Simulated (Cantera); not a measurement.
Predominance diagram of Al at 1650 K against the partial pressures of O2 and N2 (log10, bar). Source: NASA polynomial tables (part measured, part estimated), evaluated in Cantera. Candidates: Al(l), AlN(s), Al2O3(s). Only these pure phases compete in this equilibrium. 

```
log p(N2) \ log p(O2)
        columns: -27, -25.6, -24.3, -23, -21.6, -20.2, -18.9, -17.5, -16.2, -14.8, -13.5, -12.1, -10.8, -9.4, -8.1, -6.8, -5.4, -4, -2.7, -1.3, 0
      0  A A A A A A A B B B B B B B B B B B B B B
   -1.2  A A A A A A B B B B B B B B B B B B B B B
   -2.3  A A A A A A B B B B B B B B B B B B B B B
   -3.5  A A A A A B B B B B B B B B B B B B B B B
   -4.7  A A A A B B B B B B B B B B B B B B B B B
   -5.8  A A A A B B B B B B B B B B B B B B B B B
     -7  A A A B B B B B B B B B B B B B B B B B B
   -8.2  A A A B B B B B B B B B B B B B B B B B B
   -9.3  C C C B B B B B B B B B B B B B B B B B B
  -10.5  C C C B B B B B B B B B B B B B B B B B B
  -11.7  C C C B B B B B B B B B B B B B B B B B B
  -12.8  C C C B B B B B B B B B B B B B B B B B B
    -14  C C C B B B B B B B B B B B B B B B B B B
```

A: AlN(s); B: Al2O3(s); C: Al(l).
